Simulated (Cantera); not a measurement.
A perfectly stirred reactor is fed with 10.1 % C2H4, 18.9 % O2, 71.0 % N2, equivalence ratio 1.6, at 0.266 atm; it is adiabatic with a 373 K inlet, and is followed from long to short residence time, starting on the burning branch (τ in s: 0.16, 0.062, 0.024, 0.0097, 0.0038, 0.0015, 0.0006, 0.00024, 9.5e-05, 3.8e-05, 1.5e-05, 5.9e-06).

Model: GRI-Mech 3.0 (53 species, 325 reactions), integrated in Cantera. GRI-Mech 3.0 was tuned for natural gas; its chemistry of ethylene as a main component is partial and can be far from experiment.

x: mole fraction; the columns are a selection and need not sum to one.

| τ (s) | T (K) | x C2H4 | x O2 | x C2H | x HO2 | x N2O | x NO |
|---|---|---|---|---|---|---|---|
| 0.16 | 2146 | 2.88e-6 | 0.000107 | 1.66e-7 | 1.57e-8 | 8.43e-9 | 0.000288 |
| 0.062 | 2132 | 6.06e-6 | 0.000188 | 3.37e-7 | 2.49e-8 | 1.24e-8 | 0.000301 |
| 0.024 | 2118 | 1.34e-5 | 0.000328 | 7.15e-7 | 3.91e-8 | 1.95e-8 | 0.000302 |
| 0.0097 | 2107 | ___ | ___ | ___ | ___ | ___ | 0.000294 |
| 0.0038 | 2094 | 7.44e-5 | 0.00114 | 3.43e-6 | 1.26e-7 | 5.42e-8 | 0.000276 |
| 0.0015 | 2075 | 0.000189 | 0.00244 | 7.31e-6 | 3.25e-7 | 7.65e-8 | 0.000238 |
| 0.00060 | 2036 | 0.000505 | 0.00553 | 1.34e-5 | 1.14e-6 | 7.10e-8 | 0.000170 |
| 0.00024 | 1933 | ___ | ___ | ___ | ___ | ___ | ___ |
| 9.5e-5 | 373 | 0.101 | 0.189 | <1e-12 | <1e-12 | <1e-12 | <1e-12 |
| 3.8e-5 | 373 | 0.101 | 0.189 | <1e-12 | <1e-12 | <1e-12 | <1e-12 |
| 1.5e-5 | 373 | 0.101 | 0.189 | <1e-12 | <1e-12 | <1e-12 | <1e-12 |
| 5.9e-6 | 373 | 0.101 | 0.189 | <1e-12 | <1e-12 | <1e-12 | <1e-12 |

What belongs in the gaps?


- 0.0097, x C2H4: 3.03e-5
- 0.0097, x O2: 0.000580
- 0.0097, x C2H: 1.53e-6
- 0.0097, x HO2: 6.37e-8
- 0.0097, x N2O: 3.21e-8
- 0.00024, x C2H4: 0.00164
- 0.00024, x O2: 0.0143
- 0.00024, x C2H: 1.78e-5
- 0.00024, x HO2: 6.63e-6
- 0.00024, x N2O: 3.15e-8
- 0.00024, x NO: 7.60e-5
